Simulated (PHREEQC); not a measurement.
Make-up at 20 °C: 37 mmol/kgw H2S, 0.063 mmol/kgw NaHCO3 and 8.1 mmol/kgw NaAsO2. Closed to the air; pH follows from the charge balance.

The numbers come from PHREEQC with the ion-association model, wateq4f.dat.

Precipitation was switched off in this run.

**Question.** Predict the pH.

**Answer.** pH 6.36.

**Question.** In which forms is As present?

**Answer.** As3S4(HS)2- 75 %, AsS(OH)(HS)- 25 % of the As.

The solution is supersaturated, for example in As2S3(am), Orpiment (slow to form), so a real one may precipitate; this is no full list. The polysulfide entries of wateq4f.dat were taken out for this run.
